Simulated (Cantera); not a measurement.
Feed: 1 mol SiC, 0.013 mol Si, a varied amount of N₂, at 0.00500 bar.

Equilibrium computed with Cantera from the NASA thermochemical tables; the gas is ideal and each condensed phase is pure. Candidate condensed phases: C, Si, SiC, Si₃N₄; 20 gas species. Mutual solubility and eutectic melting of coexisting phases are not modelled. Equilibrium is a limit: real reactors are often held back by kinetics, nucleation or transport.

Problem. What condenses at these points (T in °C, n(N₂) in mol): (2277, 0.73); (1377, 1.8); (2427, 1); (2727, 0.73); (2727, 1.5); (1977, 0.42); (1527, 0.73); (1827, 1.7)?

Solution. 
```csv
T (°C),n(N₂) in mol,condensed phases,Si condensed (%)
2277,0.73,C + SiC,4.3
1377,1.8,SiC + Si₃N₄,100.0
2427,1,C,0.0
2727,0.73,gas only,0.0
2727,1.5,gas only,0.0
1977,0.42,SiC,98.6
1527,0.73,Si + SiC,99.9
1827,1.7,SiC,98.7
```
